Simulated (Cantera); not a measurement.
Adiabatic ignition

An adiabatic, constant-pressure homogeneous reactor starts with 8.78 % C2H4, 20.3 % O2, 70.9 % N2, at 1525 K and 101000 Pa.

Detailed kinetics in Cantera: GRI-Mech 3.0 (53 species, 325 reactions). GRI-Mech 3.0 was tuned for natural gas; its chemistry of ethylene as a main component is partial and can be far from experiment.

```csv
t (s),T (K),x C2H4,x O2,x OH,x HCN,x CH2CO
6.00e-6,1525,0.0878,0.203,4.20e-8,<1e-12,3.77e-7
1.34e-5,1525,0.0877,0.203,3.41e-6,<1e-12,3.24e-5
2.98e-5,2626,1.98e-5,0.0403,0.0132,3.90e-5,0.000536
6.64e-5,2752,<1e-12,0.0142,0.0226,6.39e-10,<1e-12
0.000148,2833,<1e-12,0.0126,0.0220,1.73e-9,<1e-12
0.000329,2891,<1e-12,0.0110,0.0210,4.64e-9,<1e-12
0.000734,2898,<1e-12,0.0101,0.0203,8.15e-9,<1e-12
0.00164,2895,<1e-12,0.00959,0.0198,1.03e-8,<1e-12
0.00364,2894,<1e-12,0.00951,0.0198,1.07e-8,<1e-12
0.00812,2894,<1e-12,0.00951,0.0198,1.07e-8,<1e-12
0.0181,2894,<1e-12,0.00951,0.0198,1.07e-8,<1e-12
0.0403,2894,<1e-12,0.00951,0.0198,1.07e-8,<1e-12
0.0898,2894,<1e-12,0.00951,0.0198,1.07e-8,<1e-12
0.200,2894,<1e-12,0.00951,0.0198,1.07e-8,<1e-12
```
x: mole fraction; the columns are a selection and need not sum to one.

```
Property                                                             Value
---------------------------------  ---------------------------------------
time of steepest temperature rise                                  28.5 µs
temperature at 0.200 s                                              2894 K
equilibrium temperature                                             2894 K
x(C2H4) at 0.200 s                   <1e-12 (gas-phase equilibrium <1e-12)
x(O2) at 0.200 s                   0.00951 (gas-phase equilibrium 0.00951)
x(OH) at 0.200 s                     0.0198 (gas-phase equilibrium 0.0198)
```
